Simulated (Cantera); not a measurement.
Standard-state values (1 bar) from the NASA 1993 polynomials, evaluated with Cantera. Values are per mole of reaction as written; species without (g) are pure solids or liquids, kept so even where they would boil at 1 bar.

Q: Between 575 and 1475 K, where is each reaction favourable under standard conditions?
- 3 SrO ⇌ O₃(g) + 3 Sr

A: 
- 3 SrO ⇌ O₃(g) + 3 Sr: ΔG° is 1783 kJ at 575 K and 1576 kJ at 1475 K; it stays positive (K < 1). ΔH° is 1928 kJ and ΔS° 239 J/K at 1475 K.
